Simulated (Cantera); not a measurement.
What does this Cantera script print?

```python
import numpy as np
import cantera as ct

gas_names = """
    C CN CO CO2 C2 CCN CNC C2N2 C2O C3 C3O2 C4 C4N2 C5 N NCO NO NO2 NO3 N2 N2O O O2 O3 Si SiC SiC2 SiN
    SiO SiO2 Si2 Si2C Si2N Si3
""".split()
cond_names = """
    C(gr) Si(cr) Si(L) SiC(b) SiO2(Lqz) SiO2(hqz) SiO2(L) Si2N2O(s) Si3N4(a)
""".split()


# ... load() reads the species with a 1 bar reference pressure and builds the phases ...
atoms = {
    'Si': {'Si': 1},
    'CO': {'C': 1, 'O': 1},
    'N2': {'N': 2},
}
top_T = {'C(gr)': 4500, 'SiC(b)': 3050, 'Si2N2O(s)': 2100, 'Si3N4(a)': 2400}  # K; cautious upper limits of use, not melting points


# ... equilibrate(T, P, feed) seeds the gas with the atoms and calls Mixture.equilibrate('TP', solver="vcs", rtol=1e-11, max_steps=5000) ...
results = []
P = 240  # Pa
for T in [650, 750, 850, 950, 1050, 1150, 1250, 1350, 1450, 1550, 1650, 1750, 1850, 1950]:
    for m in [9.4, 34, 59, 83, 110, 130, 160, 180]:
        feed = {'Si': 1, 'CO': 3.5, 'N2': m}  # mol
        mix = equilibrate(T, P, feed)
        results.append((T, P, feed, dict(zip(mix.species_names, mix.species_moles))))

for T, P, feed, n in results:
    print(f"{T:7g} {feed['N2']:10.4g}  " + (" + ".join(c for c in cond_names if n.get(c, 0) > 1e-12) or "gas only"))
```

Result:

```
    650        9.4  C(gr) + SiO2(Lqz)
    650         34  C(gr) + SiO2(Lqz)
    650         59  C(gr) + SiO2(Lqz)
    650         83  C(gr) + SiO2(Lqz)
    650        110  C(gr) + SiO2(Lqz)
    650        130  C(gr) + SiO2(Lqz)
    650        160  C(gr) + SiO2(Lqz)
    650        180  C(gr) + SiO2(Lqz)
    750        9.4  C(gr) + SiO2(Lqz)
    750         34  C(gr) + SiO2(Lqz)
    750         59  C(gr) + SiO2(Lqz)
    750         83  C(gr) + SiO2(Lqz)
    750        110  C(gr) + SiO2(Lqz)
    750        130  C(gr) + SiO2(Lqz)
    750        160  C(gr) + SiO2(Lqz)
    750        180  C(gr) + SiO2(Lqz)
    850        9.4  C(gr) + SiO2(hqz)
    850         34  C(gr) + SiO2(hqz)
    850         59  C(gr) + SiO2(hqz)
    850         83  C(gr) + SiO2(hqz)
    850        110  C(gr) + SiO2(hqz)
    850        130  C(gr) + SiO2(hqz)
    850        160  C(gr) + SiO2(hqz)
    850        180  C(gr) + SiO2(hqz)
    950        9.4  C(gr) + SiO2(hqz)
    950         34  C(gr) + SiO2(hqz)
    950         59  C(gr) + SiO2(hqz)
    950         83  C(gr) + SiO2(hqz)
    950        110  C(gr) + SiO2(hqz)
    950        130  C(gr) + SiO2(hqz)
    950        160  C(gr) + SiO2(hqz)
    950        180  C(gr) + SiO2(hqz)
   1050        9.4  C(gr) + SiO2(hqz)
   1050         34  C(gr) + SiO2(hqz) + Si2N2O(s)
   1050         59  C(gr) + Si2N2O(s)
   1050         83  C(gr) + Si2N2O(s)
   1050        110  C(gr) + Si2N2O(s)
   1050        130  C(gr) + Si2N2O(s)
   1050        160  C(gr) + Si2N2O(s)
   1050        180  C(gr) + Si2N2O(s)
   1150        9.4  C(gr) + Si2N2O(s)
   1150         34  C(gr) + Si2N2O(s)
   1150         59  C(gr) + Si2N2O(s)
   1150         83  C(gr) + Si2N2O(s)
   1150        110  C(gr) + Si2N2O(s)
   1150        130  C(gr) + Si2N2O(s)
   1150        160  C(gr) + Si2N2O(s)
   1150        180  C(gr) + Si2N2O(s)
   1250        9.4  C(gr) + Si2N2O(s)
   1250         34  C(gr) + Si2N2O(s)
   1250         59  C(gr) + Si2N2O(s)
   1250         83  C(gr) + Si2N2O(s)
   1250        110  C(gr) + Si2N2O(s)
   1250        130  C(gr) + Si2N2O(s)
   1250        160  C(gr) + Si2N2O(s)
   1250        180  C(gr) + Si2N2O(s)
   1350        9.4  C(gr) + Si2N2O(s)
   1350         34  C(gr) + Si2N2O(s)
   1350         59  C(gr) + Si2N2O(s)
   1350         83  C(gr) + Si2N2O(s)
   1350        110  C(gr) + Si2N2O(s)
   1350        130  C(gr) + Si2N2O(s)
   1350        160  C(gr) + Si2N2O(s)
   1350        180  C(gr) + Si2N2O(s)
   1450        9.4  C(gr) + Si2N2O(s)
   1450         34  C(gr) + SiC(b) + Si2N2O(s)
   1450         59  SiC(b) + Si2N2O(s)
   1450         83  SiC(b) + Si2N2O(s)
   1450        110  SiC(b) + Si2N2O(s)
   1450        130  SiC(b) + Si2N2O(s)
   1450        160  SiC(b) + Si2N2O(s)
   1450        180  SiC(b) + Si2N2O(s)
   1550        9.4  SiC(b) + Si2N2O(s)
   1550         34  SiC(b) + Si2N2O(s)
   1550         59  SiC(b) + Si2N2O(s)
   1550         83  SiC(b) + Si2N2O(s)
   1550        110  SiC(b) + Si2N2O(s)
   1550        130  SiC(b) + Si2N2O(s)
   1550        160  SiC(b) + Si2N2O(s)
   1550        180  SiC(b) + Si2N2O(s)
   1650        9.4  SiC(b)
   1650         34  SiC(b)
   1650         59  SiC(b)
   1650         83  SiC(b)
   1650        110  SiC(b)
   1650        130  SiC(b)
   1650        160  SiC(b)
   1650        180  SiC(b)
   1750        9.4  SiC(b)
   1750         34  SiC(b)
   1750         59  SiC(b)
   1750         83  SiC(b)
   1750        110  SiC(b)
   1750        130  SiC(b)
   1750        160  SiC(b)
   1750        180  SiC(b)
   1850        9.4  SiC(b)
   1850         34  SiC(b)
   1850         59  SiC(b)
   1850         83  SiC(b)
   1850        110  SiC(b)
   1850        130  SiC(b)
   1850        160  SiC(b)
   1850        180  SiC(b)
   1950        9.4  SiC(b)
   1950         34  SiC(b)
   1950         59  SiC(b)
   1950         83  SiC(b)
   1950        110  SiC(b)
   1950        130  SiC(b)
   1950        160  SiC(b)
   1950        180  SiC(b)
```

These are equilibrium values from Cantera (NASA tables, ideal gas, pure condensed phases), not measurements of a reactor. N2 is the only nitrogen source here; it is nearly inert below about 1500 K, so the nitride shown seldom forms there in practice. Mutual solubility and eutectic melting of coexisting phases are not modelled.
